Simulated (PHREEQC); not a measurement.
PHREEQC input (ion-association model, wateq4f.dat):

```
SOLUTION_SPECIES
  PO4-3 + 3H+ = H3PO4  # constants of phreeqc.dat
    -log_k 21.721
    -delta_h -10.1 kJ
SOLUTION 1
  temp 25
  units mmol/kgw
  pH 7 charge
  S(6) 22
  Zn 22.048
  Cl 0.096
  P 0.27
  Na 0.27
END
```

Output (species under 1e-10 mol/kgw left out):

```
Initial solution 1.

-----------------------------Solution composition------------------------------

	Elements           Molality       Moles

	Cl                9.600e-05   9.600e-05
	Na                2.700e-04   2.700e-04
	P                 2.700e-04   2.700e-04
	S(6)              2.200e-02   2.200e-02
	Zn                2.205e-02   2.205e-02

----------------------------Description of solution----------------------------

                                       pH  =   5.346      Charge balance
                                       pe  =   4.000
                        Activity of water  =   0.999
                 Ionic strength (mol/kgw)  =   5.280e-02
                       Mass of water (kg)  =   1.000e+00
                 Total alkalinity (eq/kg)  =   2.682e-17
                       Temperature (°C)  =  25.00
                  Electrical balance (eq)  =  -2.422e-13
 Percent error, 100*(Cat-|An|)/(Cat+|An|)  =  -0.00
                               Iterations  =  10
                                  Total H  = 1.110130e+02
                                  Total O  = 5.559530e+01

----------------------------Distribution of species----------------------------

                                               Log       Log       Log    mole V
   Species          Molality    Activity  Molality  Activity     Gamma  cm³/mol

   H+              5.295e-06   4.509e-06    -5.276    -5.346    -0.070      0.00
   OH-             2.747e-09   2.219e-09    -8.561    -8.654    -0.093     (0)
   H2O             5.551e+01   9.994e-01     1.744    -0.000     0.000     18.07
Cl            9.600e-05
   Cl-             9.441e-05   7.641e-05    -4.025    -4.117    -0.092     (0)
   ZnCl+           1.582e-06   1.286e-06    -5.801    -5.891    -0.090     (0)
   ZnOHCl          3.464e-09   3.507e-09    -8.460    -8.455     0.005     (0)
   ZnCl2           1.016e-10   1.029e-10    -9.993    -9.988     0.005     (0)
Na            2.700e-04
   Na+             2.627e-04   2.155e-04    -3.581    -3.667    -0.086     (0)
   NaSO4-          7.292e-06   6.020e-06    -5.137    -5.220    -0.083     (0)
   NaHPO4-         1.523e-09   1.258e-09    -8.817    -8.900    -0.083     (0)
P             2.700e-04
   H2PO4-          2.633e-04   2.174e-04    -3.580    -3.663    -0.083     (0)
   HPO4-2          6.553e-06   2.993e-06    -5.184    -5.524    -0.340     (0)
   H3PO4           1.426e-07   1.443e-07    -6.846    -6.841     0.005     (0)
   NaHPO4-         1.523e-09   1.258e-09    -8.817    -8.900    -0.083     (0)
S(6)          2.200e-02
   SO4-2           1.226e-02   5.574e-03    -1.911    -2.254    -0.342     (0)
   ZnSO4           8.072e-03   8.171e-03    -2.093    -2.088     0.005     (0)
   Zn(SO4)2-2      8.267e-04   3.702e-04    -3.083    -3.432    -0.349     (0)
   NaSO4-          7.292e-06   6.020e-06    -5.137    -5.220    -0.083     (0)
   HSO4-           2.989e-06   2.444e-06    -5.524    -5.612    -0.087     (0)
Zn            2.205e-02
   Zn+2            1.315e-02   6.253e-03    -1.881    -2.204    -0.323     (0)
   ZnSO4           8.072e-03   8.171e-03    -2.093    -2.088     0.005     (0)
   Zn(SO4)2-2      8.267e-04   3.702e-04    -3.083    -3.432    -0.349     (0)
   ZnOH+           1.858e-06   1.520e-06    -5.731    -5.818    -0.087     (0)
   ZnCl+           1.582e-06   1.286e-06    -5.801    -5.891    -0.090     (0)
   Zn(OH)2         3.821e-09   3.868e-09    -8.418    -8.413     0.005     (0)
   ZnOHCl          3.464e-09   3.507e-09    -8.460    -8.455     0.005     (0)
   ZnCl2           1.016e-10   1.029e-10    -9.993    -9.988     0.005     (0)

------------------------------Saturation indices-------------------------------

  Phase               SI** log IAP   log K(298 K,   1 atm)

  Bianchite        -2.69     -4.46   -1.76  ZnSO4:6H2O
  Goslarite        -2.50     -4.46   -1.96  ZnSO4:7H2O
  H2(g)           -18.69    -21.84   -3.15  H2
  H2O(g)           -1.51     -0.00    1.51  H2O
  Halite           -9.37     -7.78    1.58  NaCl
  Mirabilite       -8.48     -9.59   -1.11  Na2SO4:10H2O
  O2(g)           -45.80    -48.70   -2.89  O2
  Thenardite       -9.41     -9.59   -0.18  Na2SO4
  Zincite(c)       -2.65      8.49   11.14  ZnO
  Zincosite        -7.47     -4.46    3.01  ZnSO4
  Zn(OH)2-a        -3.96      8.49   12.45  Zn(OH)2
  Zn(OH)2-b        -3.26      8.49   11.75  Zn(OH)2
  Zn(OH)2-c        -3.71      8.49   12.20  Zn(OH)2
  Zn(OH)2-e        -3.01      8.49   11.50  Zn(OH)2
  Zn(OH)2-g        -3.22      8.49   11.71  Zn(OH)2
  Zn2(OH)2SO4      -3.47      4.03    7.50  Zn2(OH)2SO4
  Zn2(OH)3Cl       -7.69      7.51   15.20  Zn2(OH)3Cl
  Zn3(PO4)2:4w      0.38    -31.66  -32.04  Zn3(PO4)2:4H2O
  Zn3O(SO4)2      -19.45     -0.43   19.02  ZnO:2ZnSO4
  Zn4(OH)6SO4      -7.40     21.00   28.40  Zn4(OH)6SO4
  Zn5(OH)8Cl2     -14.99     23.51   38.50  Zn5(OH)8Cl2
  ZnCl2           -17.47    -10.44    7.03  ZnCl2
  ZnMetal         -35.96    -10.20   25.76  Zn
  ZnO(a)           -2.82      8.49   11.31  ZnO
  ZnSO4:H2O        -3.89     -4.46   -0.57  ZnSO4:H2O

**For a gas, SI = log10(fugacity). Fugacity = pressure * phi / 1 atm.
  For ideal gases, phi = 1.
```

Precipitation was switched off in this run. Saturation is exceeded, for instance for Zn3(PO4)2:4w; the values hold only as long as no solid forms. Complexes and solids missing from the database can't appear. H3PO4, which wateq4f.dat lacks, is added to it with the constant of phreeqc.dat. The database has no phosphate complexes of Zn. Rows of some solids may be left out of the saturation table. The pe isn't typed and stays at its default of 4, so the indices of metals, sulfur and redox gases mean little.
